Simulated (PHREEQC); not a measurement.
A solution holds 0.0064 mol KOH, 0.00041 mol H3BO3 and 0.034 mol K2CO3 per kg of water, at 25 °C. Closed to the air; pH follows from the charge balance.

Model: Pitzer model, pitzer.dat, run in PHREEQC.

**Question.** Give the saturation index SI = log(IAP/K) of Kalicinite (KHCO3), Boric_acid,s (B(OH)3), before anything precipitates. Which could form?

**Answer.** Kalicinite -4.94; Boric_acid,s -5.95. All of them are undersaturated. (pH 11.71.)

A positive SI says that a solid can form, not how fast.
